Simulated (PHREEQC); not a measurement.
Model water analysis in mmol/kgw, 25 °C, pH 6.24:

```json
[
 {"constituent": "Na", "mmol/kgw": "138"},
 {"constituent": "K", "mmol/kgw": "5.26"},
 {"constituent": "Ca", "mmol/kgw": "19.6"},
 {"constituent": "Mg", "mmol/kgw": "22"},
 {"constituent": "Cl", "mmol/kgw": "352"},
 {"constituent": "S(6)", "mmol/kgw": "17.4"},
 {"constituent": "Alkalinity (meq/kgw)", "mmol/kgw": "11.8"}
]
```

Valence states are taken as typed.

Computed with PHREEQC (Pitzer model, pitzer.dat).

Q: Give the saturation index SI = log(IAP/K) of Mirabilite (Na2SO4:10H2O), Kieserite (MgSO4:H2O), Magnesite (MgCO3), Hexahydrite (MgSO4:6H2O), Gypsum (CaSO4:2H2O), before anything precipitates. Which could form?

A: Mirabilite -3.46; Kieserite -4.57; Magnesite -0.52; Hexahydrite -3.29; Gypsum -0.32. All of them are undersaturated. (pH 6.24.)
